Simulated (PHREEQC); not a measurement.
Part of a PHREEQC output (ion-association model, phreeqc.dat) (species under 1e-09 mol/kgw left out):

```
Initial solution 1.

-----------------------------Solution composition------------------------------

	Elements           Molality       Moles

	Na                2.200e-02   2.200e-02
	S(6)              3.240e-02   3.240e-02
	Zn                1.400e-03   1.400e-03

----------------------------Description of solution----------------------------

                                       pH  =   1.692      Charge balance
                                       pe  =   4.000
    Specific Conductance (µS/cm,  25°C)  = 10693
                        Density (g/cm³)  =   0.99993
                               Volume (L)  =   1.00382
                        Activity of water  =   0.999
                 Ionic strength (mol/kgw)  =   6.296e-02
                       Mass of water (kg)  =   1.000e+00
                 Total alkalinity (eq/kg)  =  -4.000e-02
                       Temperature (°C)  =  25.00
                  Electrical balance (eq)  =  -4.421e-14
 Percent error, 100*(Cat-|An|)/(Cat+|An|)  =  -0.00
                               Iterations  =   9
                                  Total H  = 1.110524e+02
                                  Total O  = 5.563582e+01

----------------------------Distribution of species----------------------------

                                               Log       Log       Log    mole V
   Species          Molality    Activity  Molality  Activity     Gamma  cm³/mol

   H+              2.406e-02   2.032e-02    -1.619    -1.692    -0.073      0.00
   H2O             5.551e+01   9.987e-01     1.744    -0.001     0.000     18.07
Na            2.200e-02
   Na+             2.131e-02   1.729e-02    -1.671    -1.762    -0.091     -1.18
   NaSO4-          6.929e-04   5.651e-04    -3.159    -3.248    -0.089     15.70
S(6)          3.240e-02
   HSO4-           1.594e-02   1.288e-02    -1.798    -1.890    -0.093     40.48
   SO4-2           1.511e-02   6.519e-03    -1.821    -2.186    -0.365     15.34
   NaSO4-          6.929e-04   5.651e-04    -3.159    -3.248    -0.089     15.70
   ZnSO4           5.271e-04   5.348e-04    -3.278    -3.272     0.006     21.71
   Zn(SO4)2-2      6.654e-05   2.834e-05    -4.177    -4.548    -0.371    -11.85
Zn            1.400e-03
   Zn+2            8.064e-04   3.500e-04    -3.093    -3.456    -0.363    -24.80
   ZnSO4           5.271e-04   5.348e-04    -3.278    -3.272     0.006     21.71
   Zn(SO4)2-2      6.654e-05   2.834e-05    -4.177    -4.548    -0.371    -11.85

------------------------------Saturation indices-------------------------------

  Phase               SI** log IAP   log K(298 K,   1 atm)

  H2(g)           -11.43    -14.53   -3.10  H2
  H2O(g)           -1.50     -0.00    1.50  H2O
  O2(g)           -60.42    -63.31   -2.89  O2
  Zn(OH)2(e)      -11.57     -0.07   11.50  Zn(OH)2

**For a gas, SI = log10(fugacity). Fugacity = pressure * phi / 1 atm.
  For ideal gases, phi = 1.
```

Problem. What share of the Na does its main species hold, and what mean charge does dissolved Na carry?

Solution. Na+ holds 97 % of the Na; over all its species the charge per Na is 0.94.

This is a speciation only: nothing precipitates in the calculation. Rows of some solids may be left out of the saturation table. The pe isn't typed and stays at its default of 4, so the indices of metals, sulfur and redox gases mean little.
